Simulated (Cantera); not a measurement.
Input (Python, Cantera) and output of one run.

```python
import numpy as np
import cantera as ct

gas_names = """
    C CN CO CO2 C2 CCN CNC C2N2 C2O C3 C3O2 C4 C4N2 C5 N NCO NO NO2 NO3 N2 N2O O O2 O3 Si SiC SiC2 SiN
    SiO SiO2 Si2 Si2C Si2N Si3
""".split()
cond_names = """
    C(gr) Si(cr) Si(L) SiC(b) SiO2(Lqz) SiO2(hqz) SiO2(L) Si2N2O(s) Si3N4(a)
""".split()


# ... load() reads the species with a 1 bar reference pressure and builds the phases ...
atoms = {
    'Si3N4': {'Si': 3, 'N': 4},
    'O2': {'O': 2},
    'N2': {'N': 2},
    'CO2': {'C': 1, 'O': 2},
}
top_T = {'C(gr)': 4500, 'SiC(b)': 3050, 'Si2N2O(s)': 2100, 'Si3N4(a)': 2400}  # K; cautious upper limits of use, not melting points


# ... equilibrate(T, P, feed) seeds the gas with the atoms and calls Mixture.equilibrate('TP', solver="vcs", rtol=1e-11, max_steps=5000) ...
results = []
P = 1300  # Pa
for T in [1198, 1248, 1298, 1348, 1398, 1448, 1498, 1548, 1598]:
    for m in [0.25, 0.31, 0.39, 0.48, 0.6, 0.75, 0.93, 1.2, 1.4, 1.8]:
        feed = {'Si3N4': 1, 'O2': m, 'N2': 21, 'CO2': 0.068}  # mol
        mix = equilibrate(T, P, feed)
        results.append((T, P, feed, dict(zip(mix.species_names, mix.species_moles))))

for T, P, feed, n in results:
    print(f"{T:7g} {feed['O2']:10.4g}  " + (" + ".join(c for c in cond_names if n.get(c, 0) > 1e-12) or "gas only"))
```

Output:

```
   1198       0.25  C(gr) + Si2N2O(s) + Si3N4(a)
   1198       0.31  C(gr) + Si2N2O(s) + Si3N4(a)
   1198       0.39  C(gr) + Si2N2O(s) + Si3N4(a)
   1198       0.48  C(gr) + Si2N2O(s) + Si3N4(a)
   1198        0.6  C(gr) + Si2N2O(s) + Si3N4(a)
   1198       0.75  SiO2(hqz) + Si2N2O(s)
   1198       0.93  SiO2(hqz) + Si2N2O(s)
   1198        1.2  SiO2(hqz) + Si2N2O(s)
   1198        1.4  SiO2(hqz) + Si2N2O(s)
   1198        1.8  SiO2(hqz) + Si2N2O(s)
   1248       0.25  C(gr) + Si2N2O(s) + Si3N4(a)
   1248       0.31  C(gr) + Si2N2O(s) + Si3N4(a)
   1248       0.39  C(gr) + Si2N2O(s) + Si3N4(a)
   1248       0.48  C(gr) + Si2N2O(s) + Si3N4(a)
   1248        0.6  C(gr) + Si2N2O(s) + Si3N4(a)
   1248       0.75  SiO2(hqz) + Si2N2O(s)
   1248       0.93  SiO2(hqz) + Si2N2O(s)
   1248        1.2  SiO2(hqz) + Si2N2O(s)
   1248        1.4  SiO2(hqz) + Si2N2O(s)
   1248        1.8  SiO2(hqz) + Si2N2O(s)
   1298       0.25  C(gr) + Si2N2O(s) + Si3N4(a)
   1298       0.31  C(gr) + Si2N2O(s) + Si3N4(a)
   1298       0.39  C(gr) + Si2N2O(s) + Si3N4(a)
   1298       0.48  C(gr) + Si2N2O(s) + Si3N4(a)
   1298        0.6  C(gr) + Si2N2O(s) + Si3N4(a)
   1298       0.75  SiO2(hqz) + Si2N2O(s)
   1298       0.93  SiO2(hqz) + Si2N2O(s)
   1298        1.2  SiO2(hqz) + Si2N2O(s)
   1298        1.4  SiO2(hqz) + Si2N2O(s)
   1298        1.8  SiO2(hqz) + Si2N2O(s)
   1348       0.25  C(gr) + Si2N2O(s) + Si3N4(a)
   1348       0.31  C(gr) + Si2N2O(s) + Si3N4(a)
   1348       0.39  C(gr) + Si2N2O(s) + Si3N4(a)
   1348       0.48  C(gr) + Si2N2O(s) + Si3N4(a)
   1348        0.6  C(gr) + Si2N2O(s) + Si3N4(a)
   1348       0.75  SiO2(hqz) + Si2N2O(s)
   1348       0.93  SiO2(hqz) + Si2N2O(s)
   1348        1.2  SiO2(hqz) + Si2N2O(s)
   1348        1.4  SiO2(hqz) + Si2N2O(s)
   1348        1.8  SiO2(hqz) + Si2N2O(s)
   1398       0.25  SiC(b) + Si2N2O(s) + Si3N4(a)
   1398       0.31  SiC(b) + Si2N2O(s) + Si3N4(a)
   1398       0.39  SiC(b) + Si2N2O(s) + Si3N4(a)
   1398       0.48  SiC(b) + Si2N2O(s) + Si3N4(a)
   1398        0.6  SiC(b) + Si2N2O(s) + Si3N4(a)
   1398       0.75  SiO2(hqz) + Si2N2O(s)
   1398       0.93  SiO2(hqz) + Si2N2O(s)
   1398        1.2  SiO2(hqz) + Si2N2O(s)
   1398        1.4  SiO2(hqz) + Si2N2O(s)
   1398        1.8  SiO2(hqz) + Si2N2O(s)
   1448       0.25  SiC(b) + Si2N2O(s) + Si3N4(a)
   1448       0.31  SiC(b) + Si2N2O(s) + Si3N4(a)
   1448       0.39  SiC(b) + Si2N2O(s) + Si3N4(a)
   1448       0.48  SiC(b) + Si2N2O(s) + Si3N4(a)
   1448        0.6  SiC(b) + Si2N2O(s) + Si3N4(a)
   1448       0.75  SiO2(hqz) + Si2N2O(s)
   1448       0.93  SiO2(hqz) + Si2N2O(s)
   1448        1.2  SiO2(hqz) + Si2N2O(s)
   1448        1.4  SiO2(hqz) + Si2N2O(s)
   1448        1.8  SiO2(hqz) + Si2N2O(s)
   1498       0.25  SiC(b) + Si2N2O(s) + Si3N4(a)
   1498       0.31  SiC(b) + Si2N2O(s) + Si3N4(a)
   1498       0.39  SiC(b) + Si2N2O(s) + Si3N4(a)
   1498       0.48  SiC(b) + Si2N2O(s) + Si3N4(a)
   1498        0.6  SiC(b) + Si2N2O(s) + Si3N4(a)
   1498       0.75  SiO2(hqz) + Si2N2O(s)
   1498       0.93  SiO2(hqz) + Si2N2O(s)
   1498        1.2  SiO2(hqz) + Si2N2O(s)
   1498        1.4  SiO2(hqz) + Si2N2O(s)
   1498        1.8  SiO2(hqz) + Si2N2O(s)
   1548       0.25  SiC(b) + Si2N2O(s) + Si3N4(a)
   1548       0.31  SiC(b) + Si2N2O(s) + Si3N4(a)
   1548       0.39  SiC(b) + Si2N2O(s) + Si3N4(a)
   1548       0.48  SiC(b) + Si2N2O(s) + Si3N4(a)
   1548        0.6  SiC(b) + Si2N2O(s) + Si3N4(a)
   1548       0.75  SiO2(hqz) + Si2N2O(s)
   1548       0.93  SiO2(hqz) + Si2N2O(s)
   1548        1.2  SiO2(hqz) + Si2N2O(s)
   1548        1.4  SiO2(hqz) + Si2N2O(s)
   1548        1.8  SiO2(hqz) + Si2N2O(s)
   1598       0.25  SiC(b) + Si2N2O(s) + Si3N4(a)
   1598       0.31  SiC(b) + Si2N2O(s) + Si3N4(a)
   1598       0.39  SiC(b) + Si2N2O(s) + Si3N4(a)
   1598       0.48  SiC(b) + Si2N2O(s) + Si3N4(a)
   1598        0.6  SiC(b) + Si2N2O(s) + Si3N4(a)
   1598       0.75  Si2N2O(s)
   1598       0.93  SiO2(hqz) + Si2N2O(s)
   1598        1.2  SiO2(hqz) + Si2N2O(s)
   1598        1.4  SiO2(hqz) + Si2N2O(s)
   1598        1.8  SiO2(hqz) + Si2N2O(s)
```

Equilibrium computed with Cantera from the NASA thermochemical tables; the gas is ideal and each condensed phase is pure. Mutual solubility and eutectic melting of coexisting phases are not modelled. The tables hold silica as quartz up to 1696 K and as liquid above; real silica turns to tridymite and cristobalite and melts near 1996 K.
